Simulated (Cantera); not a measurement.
## (CH₃)₂SiCl₂ + C₂H₄ + H₂ (silicon carbide growth)

Input: 1 mol (CH₃)₂SiCl₂, 0.017 mol C₂H₄, a varied amount of H₂, equilibrated at 1.90 mbar.

Equilibrium computed with Cantera from the NASA thermochemical tables; the gas is ideal and each condensed phase is pure. Candidate condensed phases: C, C₆H₆, C₇H₈, C₈H₁₈, Si, SiC; 109 gas species. The feed counts by its element totals alone. The tables' values for SiCl₃ are old estimates. The numbers say what is thermodynamically allowed, not how fast it happens.

Stable condensed phases:

```
T in K \ n(H₂) in mol
          250  350  460  570  680  790  900 1000
   2398     A    A    A    A    A    A    A    A
   2298     A    A    A    A    A    A    A    A
   2198     B    B    A    A    A    A    A    A
   2098     B    B    B    B    B    A    A    A
   1998     C    C    C    C    C    B    B    B
   1898     C    C    C    C    C    C    C    C
   1798     C    C    C    C    C    C    C    C
   1698     C    C    C    C    C    C    C    C
   1598     C    C    C    C    C    C    C    C
   1498     C    C    C    C    C    C    C    C
   1398     C    C    C    C    C    C    C    C
```

A: gas only; B: C; C: C + SiC.
